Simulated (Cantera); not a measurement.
A freely propagating, adiabatic, planar premixed flame of CH4 : H2 : O2 : N2 : H2O = 1 : 0.25 : 2.53 : 6.83 : 0.99 (molar parts), equivalence ratio 0.84, unburnt at 525 K and 1.00 atm; mixture-averaged transport, grid criteria slope 0.08 and curve 0.16, no radiation.

Detailed kinetics in Cantera: GRI-Mech 3.0 (53 species, 325 reactions). Burning velocities carry a grid error of a few per cent, more on coarse grids.

### Question
What does this change do: H2 0.25 to 0.32 parts?

### Answer
| quantity | before | after |
|---|---|---|
| laminar burning velocity | 125 cm/s | 131 cm/s |
| thermal thickness | 0.309 mm | 0.302 mm |
| peak x(H2O2) | 2.76e-5 | 2.75e-5 |
| peak x(CH2O) | 0.00118 | 0.00117 |
| peak x(C2H) | 1.31e-7 | 1.40e-7 |

### Question
What does this change do: H2O 0.99 to 0.75 parts?

### Answer
```json
[
 {"quantity": "laminar burning velocity", "before": "125 cm/s", "after": "133 cm/s"},
 {"quantity": "thermal thickness", "before": "0.309 mm", "after": "0.294 mm"},
 {"quantity": "peak x(H2O2)", "before": "2.76e-5", "after": "2.54e-5"},
 {"quantity": "peak x(CH2O)", "before": "0.00118", "after": "0.00121"},
 {"quantity": "peak x(C2H)", "before": "1.31e-7", "after": "1.48e-7"}
]
```
